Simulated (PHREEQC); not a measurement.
Part of a PHREEQC output (ion-association model, phreeqc.dat) (species under 1e-09 mol/kgw left out):

```
Initial solution 1.

-----------------------------Solution composition------------------------------

	Elements           Molality       Moles

	B                 2.200e-02   2.200e-02
	Cu(2)             1.100e-02   1.100e-02
	F                 8.800e-02   8.800e-02
	N(5)              1.900e-01   1.900e-01
	Na                1.860e-01   1.860e-01
	S(6)              9.300e-02   9.300e-02

----------------------------Description of solution----------------------------

                                       pH  =   1.003      Charge balance
                                       pe  =   4.000
    Specific Conductance (µS/cm,  13°C)  = 40897
                        Density (g/cm³)  =   1.01909
                               Volume (L)  =   1.00865
                        Activity of water  =   0.989
                 Ionic strength (mol/kgw)  =   3.587e-01
                       Mass of water (kg)  =   1.000e+00
                 Total alkalinity (eq/kg)  =  -2.560e-01
                       Temperature (°C)  =  13.00
                  Electrical balance (eq)  =   7.235e-12
 Percent error, 100*(Cat-|An|)/(Cat+|An|)  =   0.00
                               Iterations  =   9
                                  Total H  = 1.112154e+02
                                  Total O  = 5.645472e+01

----------------------------Distribution of species----------------------------

                                               Log       Log       Log    mole V
   Species          Molality    Activity  Molality  Activity     Gamma  cm³/mol

   H+              1.275e-01   9.928e-02    -0.895    -1.003    -0.109      0.00
   H2O             5.551e+01   9.893e-01     1.744    -0.005     0.000     18.03
B             2.200e-02
   BF4-            1.939e-02   1.426e-02    -1.712    -1.846    -0.134     (0)
   H3BO3           1.920e-03   2.086e-03    -2.717    -2.681     0.036     38.15
   BF3OH-          6.246e-04   4.593e-04    -3.204    -3.338    -0.134     (0)
   BF2(OH)2-       6.044e-05   4.444e-05    -4.219    -4.352    -0.134     (0)
   BF(OH)3-        7.401e-08   5.442e-08    -7.131    -7.264    -0.134     (0)
Cu(2)         1.100e-02
   Cu+2            8.541e-03   2.400e-03    -2.068    -2.620    -0.551    -25.62
   CuSO4           2.455e-03   2.667e-03    -2.610    -2.574     0.036     11.29
   CuF+            3.957e-06   2.910e-06    -5.403    -5.536    -0.134     (0)
F             8.800e-02
   BF4-            1.939e-02   1.426e-02    -1.712    -1.846    -0.134     (0)
   HF              8.298e-03   9.013e-03    -2.081    -2.045     0.036     11.85
   BF3OH-          6.246e-04   4.593e-04    -3.204    -3.338    -0.134     (0)
   F-              1.125e-04   7.471e-05    -3.949    -4.127    -0.178     -1.09
   BF2(OH)2-       6.044e-05   4.444e-05    -4.219    -4.352    -0.134     (0)
   NaF             5.222e-06   5.672e-06    -5.282    -5.246     0.036      6.72
   CuF+            3.957e-06   2.910e-06    -5.403    -5.536    -0.134     (0)
   HF2-            3.143e-06   2.311e-06    -5.503    -5.636    -0.134     21.82
   BF(OH)3-        7.401e-08   5.442e-08    -7.131    -7.264    -0.134     (0)
N(5)          1.900e-01
   NO3-            1.900e-01   1.230e-01    -0.721    -0.910    -0.189     28.66
Na            1.860e-01
   Na+             1.809e-01   1.319e-01    -0.742    -0.880    -0.137     -1.44
   NaSO4-          5.067e-03   3.623e-03    -2.295    -2.441    -0.146     19.02
   NaF             5.222e-06   5.672e-06    -5.282    -5.246     0.036      6.72
S(6)          9.300e-02
   HSO4-           6.074e-02   4.467e-02    -1.216    -1.350    -0.134     39.71
   SO4-2           2.473e-02   5.932e-03    -1.607    -2.227    -0.620     14.38
   NaSO4-          5.067e-03   3.623e-03    -2.295    -2.441    -0.146     19.02
   CuSO4           2.455e-03   2.667e-03    -2.610    -2.574     0.036     11.29

------------------------------Saturation indices-------------------------------

  Phase               SI** log IAP   log K(286 K,   1 atm)

  H2(g)           -10.04    -13.10   -3.07  H2
  H2O(g)           -1.83     -0.00    1.83  H2O
  O2(g)           -67.43    -70.22   -2.79  O2

**For a gas, SI = log10(fugacity). Fugacity = pressure * phi / 1 atm.
  For ideal gases, phi = 1.
```

Problem. What share of the S does its main species hold, and what mean charge does dissolved S carry?

Solution. HSO4- holds 65 % of the S; over all its species the charge per S is -1.24.

No solid was allowed to form. Complexes and solids missing from the database can't appear. At this temperature some constants are extrapolated from 25 °C, and those without enthalpy data are left unchanged. Real BF4- forms and hydrolyses slowly; the run takes it at equilibrium. Rows of some solids may be left out of the saturation table. The pe isn't typed and stays at its default of 4, so the indices of metals, sulfur and redox gases mean little. The printed conductance leaves out ions that have no diffusion coefficient in the database. Solids whose constants lack an enthalpy keep their 25 °C log K in the table.
